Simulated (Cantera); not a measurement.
Charge: 1 mol CHF3, 0.035 mol HCl, 2 mol H2, 0.011 mol F2, equilibrated at 2.85 Torr.

These are equilibrium values from Cantera (NASA tables, ideal gas, pure condensed phases), not measurements of a reactor. Candidate condensed phases: C, C6H6, C7H8, C8H18; 118 gas species. Kinetics and transport are ignored. All values below are at 950 °C.

Base state: HF 0.747, H2 0.244, HCl 0.00865 (mole fractions); condensed: C(graphite).

**Question.** What changes in the equilibrium state with this change: H2 from 2 to 0.082 mol?

**Answer.** 
```json
[
 {"species": "HF", "before": "0.747", "after": "0.702"},
 {"species": "CF4", "before": "<1e-9", "after": "0.277"},
 {"species": "HCl", "before": "0.00865", "after": "0.0166"},
 {"species": "H2", "before": "0.244", "after": "<1e-9"},
 {"species": "Cl2", "before": "<1e-9", "after": "0.000701"},
 {"species": "CClF3", "before": "<1e-9", "after": "0.000392"},
 {"species": "Cl", "before": "7.35e-8", "after": "0.00257"},
 {"species": "C(graphite), mol", "before": "1.000", "after": "0.537"}
]
```
Gases not in the tables: C2F6 and larger saturated fluorocarbons.
